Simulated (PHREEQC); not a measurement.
Consider water at 25 °C with 0.0028 mol KHCO3, 0.056 mol K2HPO4 and 0.022 mol KCl per kg of water. Closed to the air; pH follows from the charge balance.

Computed with PHREEQC (ion-association model, phreeqc.dat).

```json
{
 "pH": "8.95",
 "ionic_strength": "0.185 mol/kgw",
 "specific_conductance": "12600 µS/cm",
 "density": "1.006 g/cm³",
 "total_alkalinity": "58.8 meq/kg"
}
```

| species | molality | activity | log γ |
|---|---|---|---|
| K+ | 0.133 | 0.0954 | -0.144 |
| HPO4-2 | 0.0516 | 0.0158 | -0.514 |
| Cl- | 0.0220 | 0.0159 | -0.142 |
| KHPO4- | 0.00391 | 0.00294 | -0.124 |
| HCO3- | 0.00254 | 0.00191 | -0.124 |
| H2PO4- | 0.000378 | 0.000283 | -0.124 |
| CO3-2 | 0.000253 | 8.03e-5 | -0.498 |
| PO4-3 | 0.000117 | 6.39e-6 | -1.262 |
| OH- | 1.27e-5 | 9.05e-6 | -0.147 |
| CO2 | 4.60e-6 | 4.80e-6 | 0.019 |

Precipitation was switched off in this run.
